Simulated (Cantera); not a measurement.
Charge: 1 mol Ti(OiPr)₄, 0.31 mol N₂, at 22.5 Torr.

Cantera equilibrium calculation (NASA polynomials, part measured and part estimated; ideal gas, pure solids and liquids). Candidate condensed phases: C, C₆H₆, C₇H₈, C₈H₁₈, H₂O, Ti, TiC, TiN, TiO, TiO₂, Ti₂O₃, Ti₃O₅, Ti₄O₇; 139 gas species. The feed counts by its element totals alone. Mutual solubility and eutectic melting of coexisting phases are not modelled. TiN, TiC: taken at fixed stoichiometry. Condensed phases not in the tables: Magnéli phases beyond Ti₄O₇, solid solutions among these carbides, nitrides and lower oxides. The numbers say what is thermodynamically allowed, not how fast it happens.

log p: log10 of the partial pressure in bar; n: condensed amount in mol.

```tsv
T (K)	log p H₂	log p CO	log p H	log p N₂	log p HCN	log p CH₄	n C(graphite)	n TiO₂(rutile)	n Ti₄O₇(s)	n TiC(s)	n TiN(s)
1000	-1.59	-2.44	-9.44	-3.24	?	-4.20	9.99	1.00	0	0	0
1150	-1.60	-2.39	-7.93	-3.25	?	-4.82	9.74	0	0.250	0	0
1300	-1.64	-2.18	-6.77	-3.69	?	-5.37	7.37	0	0	0.628	0.372
1450	-1.64	-2.18	-5.84	-3.30	?	-5.76	7.00	0	0	1.00	0
1600	-1.64	-2.18	-5.08	-3.30	?	-6.07	6.99	0	0	1.00	0
1750	-1.64	-2.18	-4.45	-3.30	?	-6.32	6.99	0	0	1.00	0
1900	-1.64	-2.18	-3.92	-3.31	?	-6.53	6.97	0	0	1.00	0
2050	-1.65	-2.19	-3.47	-3.32	?	-6.72	6.93	0	0	1.000	0
2200	-1.66	-2.19	-3.08	-3.35	?	-6.89	6.87	0	0	1.000	0
```

Task: Complete the blanks.

Result: 
- 1000, log p HCN: -7.70
- 1150, log p HCN: -6.80
- 1300, log p HCN: -6.35
- 1450, log p HCN: -5.60
- 1600, log p HCN: -5.16
- 1750, log p HCN: -4.79
- 1900, log p HCN: -4.49
- 2050, log p HCN: -4.23
- 2200, log p HCN: -4.02
